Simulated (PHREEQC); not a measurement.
0.077 g of hydrous ferric oxide (600 m²/g; 0.2 weak and 0.005 strong sites per Fe, Dzombak-Morel constants, diffuse double layer) in 1 kg of water with 0.3 mol/kgw of an inert sodium salt and 0.002 mmol/kgw CaCl2 and 0.16 mmol/kgw CdCl2, at 25 °C; the pH is set by adding NaOH or the inert anion's acid. O2 is buffered at 0.21 atm. The system is closed to CO2. Nothing may precipitate in this run.

Base run: PHREEQC, ion-association model, wateq4f.dat. Each further column changes one thing. The table gives Cd sorbed (%).

```
pH    base  no electrostatic term (-no_edl)  background salt from 0.3 to 0.03 mol/kgw  oxide from 0.077 to 0.39 g/kgw  0.00012 mol/kgw Na2SO4 added
----  ----  -------------------------------  ----------------------------------------  ------------------------------  ----------------------------
3      0.0                              0.0                                       0.0                             0.0                           0.0
4.33   0.0                              0.0                                       0.0                             0.0                           0.0
5      0.1                              0.2                                       0.1                             0.7                           0.1
5.67   1.2                              1.7                                       1.2                             6.0                           ___
7      8.1                             17.4                                       8.6                            34.2                           8.2
8.33  47.3                             76.2                                      46.1                             ___                          47.3
9     57.8                             86.3                                      54.9                            99.8                          57.8
9.67  60.8                             88.7                                       ___                           100.0                          60.8
11    55.9                             60.5                                      55.4                           100.0                          55.9
```

Question: What belongs in the gaps?

Answer: 
- 5.67, 0.00012 mol/kgw Na2SO4 added: 1.3
- 8.33, oxide from 0.077 to 0.39 g/kgw: 97.3
- 9.67, background salt from 0.3 to 0.03 mol/kgw: 57.3

In at least one series the solution becomes supersaturated in solids that the run did not let form, among them Cd(OH)2. The oxide is taken as insoluble; below pH 4 it would dissolve.
